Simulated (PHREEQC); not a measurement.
Predominance of Fe at 25 °C: total Fe 4e-08 mol/kgw, in an inert sodium salt; pH is set by adding NaOH or an inert acid, and the ionic strength runs from 0.010 to 0.14 mol/kgw over the map. No CO2 enters from the air. The second axis is log10 of total F in mol/kgw; Fe is present as Fe(3), under 0.21 atm of O2. Solids allowed: Hematite. Others were left out.  Each point names the form that holds most of the Fe.

Model: ion-association model, wateq4f.dat, run in PHREEQC.

```
log total F | pH from 1 to 9 in steps of 0.5
  -2.6 | 3 4 4 4 5 5 1 1 1 1 1 1 1 1 1 1 1
 -3.02 | 3 3 4 4 4 1 1 1 1 1 1 1 1 1 1 1 1
 -3.43 | 3 3 3 4 1 1 1 1 1 1 1 1 1 1 1 1 1
 -3.85 | 2 3 3 3 1 1 1 1 1 1 1 1 1 1 1 1 1
 -4.27 | 2 2 3 1 1 1 1 1 1 1 1 1 1 1 1 1 1
 -4.68 | 2 2 3 1 1 1 1 1 1 1 1 1 1 1 1 1 1
  -5.1 | 2 2 2 1 1 1 1 1 1 1 1 1 1 1 1 1 1
 -5.52 | 2 2 2 1 1 1 1 1 1 1 1 1 1 1 1 1 1
 -5.93 | 2 2 2 1 1 1 1 1 1 1 1 1 1 1 1 1 1
 -6.35 | 2 2 2 1 1 1 1 1 1 1 1 1 1 1 1 1 1
 -6.77 | 2 2 2 1 1 1 1 1 1 1 1 1 1 1 1 1 1
 -7.18 | 2 2 2 1 1 1 1 1 1 1 1 1 1 1 1 1 1
  -7.6 | 2 2 2 1 1 1 1 1 1 1 1 1 1 1 1 1 1
```

Key: 1 = Hematite (solid), 2 = Fe+3, 3 = FeF+2, 4 = FeF2+, 5 = FeF3 (aq).

Phases and species missing from the database can't appear, and slow reactions may keep a real system off this map. Fluoro complexes past AlF4- and FeF3 are missing from the database.
